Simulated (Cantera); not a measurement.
Cantera run:

```python
import numpy as np
import cantera as ct

gas_names = """
    S2 F2
""".split()
cond_names = """
    Pb(L) PbF2(L) PbS(s)
""".split()


def load(file, names, dense=False):
    # The tables refer to 1 bar. Condensed volumes are neglected.
    table = {s.name: s for s in ct.Species.list_from_file(file)}
    out = []
    for n in names:
        d = dict(table[n].input_data)
        d["thermo"] = dict(d["thermo"], **{"reference-pressure": 1e5})
        if dense:
            d["equation-of-state"] = {"model": "constant-volume", "density": "1e6 g/cm^3"}
        out.append(ct.Species.from_dict(d))
    return out


species = {s.name: s for s in load("nasa_gas.yaml", gas_names) + load("nasa_condensed.yaml", cond_names)}
T = 1225
g = {n: (s.thermo.h(T) - T * s.thermo.s(T)) / (ct.gas_constant * T * np.log(10)) for n, s in species.items()}
valid = cond_names  # the entries whose range holds T


def stable(la, lb):
    # potentials (over RT ln 10) of the two non-metals from log10 p(S2) and log10 p(F2) in bar
    mu = {}
    mu["S"] = (g["S2"] + la) / 2
    mu["F"] = (g["F2"] + lb) / 2
    cost = {}
    for n in valid:
        c = species[n].composition
        cost[n] = (g[n] - sum(c.get(e, 0) * m for e, m in mu.items())) / c["Pb"]
    return min(cost, key=cost.get)


results = []
for lb in [0, -4.5, -9, -13.5, -18, -22.5, -27, -31.5, -36]:
    row = [stable(la, lb) for la in [-16, -15.3, -14.6, -13.9, -13.2, -12.5, -11.8, -11.1, -10.4, -9.7, -9, -8.3, -7.7, -7, -6.3, -5.6, -4.9, -4.2, -3.5, -2.8, -2.1, -1.4, -0.7, 0]]
    results.append(row)
    print(f"{lb:6.1f}  " + " ".join(f"{valid.index(n):x}" for n in row))
print("key: " + ", ".join(f"{i:x} {n}" for i, n in enumerate(valid)))
```

It prints:

```
   0.0  1 1 1 1 1 1 1 1 1 1 1 1 1 1 1 1 1 1 1 1 1 1 1 1
  -4.5  1 1 1 1 1 1 1 1 1 1 1 1 1 1 1 1 1 1 1 1 1 1 1 1
  -9.0  1 1 1 1 1 1 1 1 1 1 1 1 1 1 1 1 1 1 1 1 1 1 1 1
 -13.5  1 1 1 1 1 1 1 1 1 1 1 1 1 1 1 1 1 1 1 1 1 1 1 1
 -18.0  1 1 1 1 1 1 1 1 1 1 1 1 1 1 1 1 1 1 1 1 1 1 1 1
 -22.5  0 0 0 0 0 0 0 0 0 0 0 0 0 0 0 0 0 2 2 2 2 2 2 2
 -27.0  0 0 0 0 0 0 0 0 0 0 0 0 0 0 0 0 0 2 2 2 2 2 2 2
 -31.5  0 0 0 0 0 0 0 0 0 0 0 0 0 0 0 0 0 2 2 2 2 2 2 2
 -36.0  0 0 0 0 0 0 0 0 0 0 0 0 0 0 0 0 0 2 2 2 2 2 2 2
key: 0 Pb(L), 1 PbF2(L), 2 PbS(s)
```

Cantera with NASA thermochemical tables; ideal gases at 1 bar, condensed phases pure. Part of the grid cannot be reached: there another gas would pass 10 bar, or a non-metal would condense.
